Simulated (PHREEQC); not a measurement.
PHREEQC input (ion-association model, phreeqc.dat):

```
SOLUTION 1
  temp 25
  units mol/kgw
  pH 7 charge
  F 0.38
  Na 0.19
  Cl 0.024
  B 0.00035
END
```

Output (species under 1e-12 mol/kgw left out):

```
Initial solution 1.

-----------------------------Solution composition------------------------------

	Elements           Molality       Moles

	B                 3.500e-04   3.500e-04
	Cl                2.400e-02   2.400e-02
	F                 3.800e-01   3.800e-01
	Na                1.900e-01   1.900e-01

----------------------------Description of solution----------------------------

                                       pH  =   2.840      Charge balance
                                       pe  =   4.000
    Specific Conductance (µS/cm,  25°C)  = 13725
                        Density (g/cm³)  =   1.00621
                               Volume (L)  =   1.00641
                        Activity of water  =   0.991
                 Ionic strength (mol/kgw)  =   1.862e-01
                       Mass of water (kg)  =   1.000e+00
                 Total alkalinity (eq/kg)  =  -2.140e-01
                       Temperature (°C)  =  25.00
                  Electrical balance (eq)  =  -4.979e-17
 Percent error, 100*(Cat-|An|)/(Cat+|An|)  =  -0.00
                               Iterations  =  12
                                  Total H  = 1.112254e+02
                                  Total O  = 5.550622e+01

----------------------------Distribution of species----------------------------

                                               Log       Log       Log    mole V
   Species          Molality    Activity  Molality  Activity     Gamma  cm³/mol

   H+              1.806e-03   1.446e-03    -2.743    -2.840    -0.097      0.00
   OH-             9.735e-12   6.938e-12   -11.012   -11.159    -0.147     -3.53
   H2O             5.551e+01   9.910e-01     1.744    -0.004     0.000     18.07
B             3.500e-04
   BF4-            3.492e-04   2.617e-04    -3.457    -3.582    -0.125     (0)
   BF3OH-          8.038e-07   6.024e-07    -6.095    -6.220    -0.125     (0)
   BF2(OH)2-       6.874e-09   5.152e-09    -8.163    -8.288    -0.125     (0)
   H3BO3           1.484e-11   1.549e-11   -10.828   -10.810     0.019     39.23
Cl            2.400e-02
   Cl-             2.400e-02   1.730e-02    -1.620    -1.762    -0.142     18.44
F             3.800e-01
   HF              1.518e-01   1.585e-01    -0.819    -0.800     0.019     12.50
   F-              1.026e-01   7.309e-02    -0.989    -1.136    -0.147     -0.94
   HF2-            5.931e-02   4.445e-02    -1.227    -1.352    -0.125     22.44
   NaF             5.583e-03   5.828e-03    -2.253    -2.234     0.019      7.26
   BF4-            3.492e-04   2.617e-04    -3.457    -3.582    -0.125     (0)
   BF3OH-          8.038e-07   6.024e-07    -6.095    -6.220    -0.125     (0)
   BF2(OH)2-       6.874e-09   5.152e-09    -8.163    -8.288    -0.125     (0)
Na            1.900e-01
   Na+             1.844e-01   1.386e-01    -0.734    -0.858    -0.124     -0.95
   NaF             5.583e-03   5.828e-03    -2.253    -2.234     0.019      7.26

------------------------------Saturation indices-------------------------------

  Phase               SI** log IAP   log K(298 K,   1 atm)

  H2(g)           -13.73    -16.83   -3.10  H2
  H2O(g)           -1.51     -0.00    1.50  H2O
  Halite           -4.19     -2.62    1.57  NaCl
  O2(g)           -55.84    -58.73   -2.89  O2

**For a gas, SI = log10(fugacity). Fugacity = pressure * phi / 1 atm.
  For ideal gases, phi = 1.
```

This is a speciation only: nothing precipitates in the calculation. Real BF4- forms and hydrolyses slowly; the run takes it at equilibrium. Rows of some solids may be left out of the saturation table. The pe isn't typed and stays at its default of 4, so the indices of metals, sulfur and redox gases mean little. The printed conductance leaves out ions that have no diffusion coefficient in the database.
